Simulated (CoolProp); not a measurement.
The fluid at 408.18 K and 5.14 MPa is throttled through a valve to 1.95 MPa with no heat exchange. The same conditions are run with several fluids, on thermodynamics alone (safety and materials aside).

Computed with CoolProp (reference Helmholtz-energy equation of state of each fluid (isopentane: Lemmon 2006; R245fa: Akasaka 2015; n-decane: Lemmon 2006; cyclohexane: Zhou 2014; dimethyl carbonate: Zhou 2011)).

Q: Rank isopentane, R245fa, n-decane, cyclohexane, dimethyl carbonate by temperature change (K), highest first.

A: n-decane (+0.9), cyclohexane (+0.7), dimethyl carbonate (+0.5), isopentane (-0.8), R245fa (-14.5)

```tsv
fluid	final phase	final density (kg/m³)
isopentane	liquid	479
R245fa	two-phase, vapour fraction 0.188	422
n-decane	liquid	641
cyclohexane	liquid	664
dimethyl carbonate	liquid	910
```
